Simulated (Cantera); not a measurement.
Feed: 1 mol SiH₂Cl₂, 0.21 mol C₃H₈, 440 mol H₂, 0.0088 mol C₂H₄.

Points: T (K) = 2148, 2198, 2248, 2298, 2348, 2398, 2448, 2498, 2548; P (Pa) = 100, 240, 560, 1300, 3200, 7500, 18000, 42000, 100000.

Cantera's Mixture.equilibrate('TP', solver="vcs", rtol=1e-11, max_steps=5000) on the NASA tables stopped like this:

```
ERROR: FAILURE its = 5001!

*******************************************************************************
CanteraError thrown by MultiPhase::equilibrate:
VCS solver failed. Return code: -1
*******************************************************************************
```

Question: What got this run through?

Answer: This is not unique; one that fits is The failure is numerical, not chemical. The same input converged with solver="gibbs", rtol=1e-10, max_steps=50000, and the result passed a check of the equilibrium conditions:
```
   2148        100  gas only
   2198        100  gas only
   2248        100  gas only
   2298        100  gas only
   2348        100  gas only
   2398        100  gas only
   2448        100  gas only
   2498        100  gas only
   2548        100  gas only
   2148        240  gas only
   2198        240  gas only
   2248        240  gas only
   2298        240  gas only
   2348        240  gas only
   2398        240  gas only
   2448        240  gas only
   2498        240  gas only
   2548        240  gas only
   2148        560  gas only
   2198        560  gas only
   2248        560  gas only
   2298        560  gas only
   2348        560  gas only
   2398        560  gas only
   2448        560  gas only
   2498        560  gas only
   2548        560  gas only
   2148       1300  gas only
   2198       1300  gas only
   2248       1300  gas only
   2298       1300  gas only
   2348       1300  gas only
   2398       1300  gas only
   2448       1300  gas only
   2498       1300  gas only
   2548       1300  gas only
   2148       3200  SiC(b)
   2198       3200  gas only
   2248       3200  gas only
   2298       3200  gas only
   2348       3200  gas only
   2398       3200  gas only
   2448       3200  gas only
   2498       3200  gas only
   2548       3200  gas only
   2148       7500  SiC(b)
   2198       7500  SiC(b)
   2248       7500  gas only
   2298       7500  gas only
   2348       7500  gas only
   2398       7500  gas only
   2448       7500  gas only
   2498       7500  gas only
   2548       7500  gas only
   2148    1.8e+04  SiC(b)
   2198    1.8e+04  SiC(b)
   2248    1.8e+04  SiC(b)
   2298    1.8e+04  gas only
   2348    1.8e+04  gas only
   2398    1.8e+04  gas only
   2448    1.8e+04  gas only
   2498    1.8e+04  gas only
   2548    1.8e+04  gas only
   2148    4.2e+04  SiC(b)
   2198    4.2e+04  SiC(b)
   2248    4.2e+04  SiC(b)
   2298    4.2e+04  SiC(b)
   2348    4.2e+04  gas only
   2398    4.2e+04  gas only
   2448    4.2e+04  gas only
   2498    4.2e+04  gas only
   2548    4.2e+04  gas only
   2148      1e+05  Si(L) + SiC(b)
   2198      1e+05  SiC(b)
   2248      1e+05  SiC(b)
   2298      1e+05  SiC(b)
   2348      1e+05  SiC(b)
   2398      1e+05  gas only
   2448      1e+05  gas only
   2498      1e+05  gas only
   2548      1e+05  gas only
```

The gas is ideal and each condensed phase is pure. Mutual solubility and eutectic melting of coexisting phases are not modelled. The tables' values for SiCl3 are old estimates.
